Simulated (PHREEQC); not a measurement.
PHREEQC input (ion-association model, phreeqc.dat):

```
SOLUTION 1
  temp 25
  units mol/kgw
  pH 7 charge
  Cl 0.54
  Zn 0.27
END
```

Output (species under 1e-12 mol/kgw left out):

```
Initial solution 1.

-----------------------------Solution composition------------------------------

	Elements           Molality       Moles

	Cl                5.400e-01   5.400e-01
	Zn                2.700e-01   2.700e-01

----------------------------Description of solution----------------------------

                                       pH  =   4.772      Charge balance
                                       pe  =   4.000
    Specific Conductance (µS/cm,  25°C)  = 33704
                        Density (g/cm³)  =   1.02968
                               Volume (L)  =   1.00691
                        Activity of water  =   0.988
                 Ionic strength (mol/kgw)  =   6.701e-01
                       Mass of water (kg)  =   1.000e+00
                 Total alkalinity (eq/kg)  =   3.779e-16
                       Temperature (°C)  =  25.00
                  Electrical balance (eq)  =  -9.794e-16
 Percent error, 100*(Cat-|An|)/(Cat+|An|)  =  -0.00
                               Iterations  =   8
                                  Total H  = 1.110125e+02
                                  Total O  = 5.550624e+01

----------------------------Distribution of species----------------------------

                                               Log       Log       Log    mole V
   Species          Molality    Activity  Molality  Activity     Gamma  cm³/mol

   H+              2.239e-05   1.690e-05    -4.650    -4.772    -0.122      0.00
   OH-             9.704e-10   5.914e-10    -9.013    -9.228    -0.215     -2.64
   H2O             5.551e+01   9.877e-01     1.744    -0.005     0.000     18.07
Cl            5.400e-01
   Cl-             4.526e-01   2.856e-01    -0.344    -0.544    -0.200     18.79
   ZnCl+           4.889e-02   3.077e-02    -1.311    -1.512    -0.201    -15.93
   ZnCl2           7.886e-03   9.201e-03    -2.103    -2.036     0.067    102.03
   ZnCl3-          4.686e-03   2.949e-03    -2.329    -2.530    -0.201     12.52
   ZnCl4-2         2.176e-03   4.221e-04    -2.662    -3.375    -0.712    150.30
   ZnOHCl          1.895e-05   2.211e-05    -4.722    -4.655     0.067     (0)
Zn            2.700e-01
   Zn+2            2.063e-01   4.002e-02    -0.685    -1.398    -0.712    -24.10
   ZnCl+           4.889e-02   3.077e-02    -1.311    -1.512    -0.201    -15.93
   ZnCl2           7.886e-03   9.201e-03    -2.103    -2.036     0.067    102.03
   ZnCl3-          4.686e-03   2.949e-03    -2.329    -2.530    -0.201     12.52
   ZnCl4-2         2.176e-03   4.221e-04    -2.662    -3.375    -0.712    150.30
   ZnOHCl          1.895e-05   2.211e-05    -4.722    -4.655     0.067     (0)
   ZnOH+           3.435e-06   2.564e-06    -5.464    -5.591    -0.127     (0)
   Zn(OH)2         1.474e-09   1.720e-09    -8.831    -8.764     0.067     (0)

------------------------------Saturation indices-------------------------------

  Phase               SI** log IAP   log K(298 K,   1 atm)

  H2(g)           -17.59    -20.69   -3.10  H2
  H2O(g)           -1.51     -0.01    1.50  H2O
  O2(g)           -48.11    -51.00   -2.89  O2
  Zn(OH)2(e)       -3.36      8.14   11.50  Zn(OH)2

**For a gas, SI = log10(fugacity). Fugacity = pressure * phi / 1 atm.
  For ideal gases, phi = 1.
```

Precipitation was switched off in this run. Rows of some solids may be left out of the saturation table. The pe isn't typed and stays at its default of 4, so the indices of metals, sulfur and redox gases mean little. The printed conductance leaves out ions that have no diffusion coefficient in the database.
